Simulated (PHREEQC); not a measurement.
Part of a PHREEQC output (ion-association model, wateq4f.dat) (species under 1e-09 mol/kgw left out):

```
Initial solution 1.

-----------------------------Solution composition------------------------------

	Elements           Molality       Moles

	F                 1.508e-03   1.508e-03
	N(-3)             5.400e-05   5.400e-05
	Si                8.100e-05   8.100e-05

----------------------------Description of solution----------------------------

                                       pH  =   3.168      Charge balance
                                       pe  =   4.000
                        Activity of water  =   1.000
                 Ionic strength (mol/kgw)  =   7.575e-04
                       Mass of water (kg)  =   1.000e+00
                 Total alkalinity (eq/kg)  =  -1.454e-03
                       Temperature (°C)  =  25.00
                  Electrical balance (eq)  =   5.201e-19
 Percent error, 100*(Cat-|An|)/(Cat+|An|)  =   0.00
                               Iterations  =  10
                                  Total H  = 1.110144e+02
                                  Total O  = 5.550652e+01

----------------------------Distribution of species----------------------------

                                               Log       Log       Log    mole V
   Species          Molality    Activity  Molality  Activity     Gamma  cm³/mol

   H+              6.996e-04   6.790e-04    -3.155    -3.168    -0.013      0.00
   H2O             5.551e+01   1.000e+00     1.744    -0.000     0.000     18.07
F             1.508e-03
   F-              7.436e-04   7.207e-04    -3.129    -3.142    -0.014     (0)
   HF              7.338e-04   7.339e-04    -3.134    -3.134     0.000     (0)
   SiF6-2          3.933e-06   3.475e-06    -5.405    -5.459    -0.054     (0)
   HF2-            2.094e-06   2.029e-06    -5.679    -5.693    -0.014     (0)
   H2F2            1.403e-06   1.404e-06    -5.853    -5.853     0.000     (0)
N(-3)         5.400e-05
   NH4+            5.400e-05   5.234e-05    -4.268    -4.281    -0.014     (0)
Si            8.100e-05
   H4SiO4          7.707e-05   7.708e-05    -4.113    -4.113     0.000     (0)
   SiF6-2          3.933e-06   3.475e-06    -5.405    -5.459    -0.054     (0)

------------------------------Saturation indices-------------------------------

  Phase               SI** log IAP   log K(298 K,   1 atm)

  Chalcedony       -0.56     -4.11   -3.55  SiO2
  Cristobalite     -0.53     -4.11   -3.59  SiO2
  H2(g)           -14.34    -17.49   -3.15  H2
  H2O(g)           -1.51     -0.00    1.51  H2O
  NH3(g)          -12.13    -10.36    1.77  NH3
  O2(g)           -54.52    -57.41   -2.89  O2
  Quartz           -0.13     -4.11   -3.98  SiO2
  Silicagel        -1.10     -4.11   -3.02  SiO2
  SiO2(a)          -1.40     -4.11   -2.71  SiO2

**For a gas, SI = log10(fugacity). Fugacity = pressure * phi / 1 atm.
  For ideal gases, phi = 1.
```

Task: What share of the F does its main species hold, and what mean charge does dissolved F carry?

Result: F- holds 49 % of the F; over all its species the charge per F is -0.50.

This is a speciation only: nothing precipitates in the calculation. Complexes and solids missing from the database can't appear. SiF6-2 is the database's only silicon fluoride. Rows of some solids may be left out of the saturation table. The pe isn't typed and stays at its default of 4, so the indices of metals, sulfur and redox gases mean little.
